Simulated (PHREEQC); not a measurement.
Predominance of Ca at 25 °C: total Ca 3e-06 mol/kgw, in an inert sodium salt; pH is set by adding NaOH or an inert acid, and the ionic strength runs from 0.0010 to 0.62 mol/kgw over the map. No CO2 enters from the air. The second axis is log10 of total P in mol/kgw; Ca is present as Ca, under 0.21 atm of O2. Solids allowed: Portlandite, Hydroxyapatite. Others were left out.  Each point names the form that holds most of the Ca.

Model: ion-association model, wateq4f.dat, run in PHREEQC.

```
log total P | pH from 1 to 13 in steps of 0.75
  -1.2 | 1 1 1 1 1 1 1 1 4 4 2 2 2 2 2 2 2
  -1.7 | 1 1 1 1 1 1 1 1 4 4 4 2 2 2 2 2 2
  -2.2 | 1 1 1 1 1 1 1 1 1 1 1 2 2 2 2 2 2
  -2.7 | 1 1 1 1 1 1 1 1 1 1 1 2 2 2 2 2 2
  -3.2 | 1 1 1 1 1 1 1 1 1 1 1 1 2 2 2 2 3
  -3.7 | 1 1 1 1 1 1 1 1 1 1 1 1 3 3 2 2 3
  -4.2 | 1 1 1 1 1 1 1 1 1 1 1 1 3 3 3 3 3
  -4.7 | 1 1 1 1 1 1 1 1 1 1 1 1 1 3 3 3 3
  -5.2 | 1 1 1 1 1 1 1 1 1 1 1 1 1 3 3 3 3
  -5.7 | 1 1 1 1 1 1 1 1 1 1 1 1 1 1 3 3 3
  -6.2 | 1 1 1 1 1 1 1 1 1 1 1 1 1 1 1 1 1
  -6.7 | 1 1 1 1 1 1 1 1 1 1 1 1 1 1 1 1 1
  -7.2 | 1 1 1 1 1 1 1 1 1 1 1 1 1 1 1 1 1
```

Key: 1 = Ca+2, 2 = CaPO4-, 3 = Hydroxyapatite (solid), 4 = CaHPO4 (aq).

Phases and species missing from the database can't appear, and slow reactions may keep a real system off this map. H3PO4, which wateq4f.dat lacks, is added to it with the constant of phreeqc.dat.
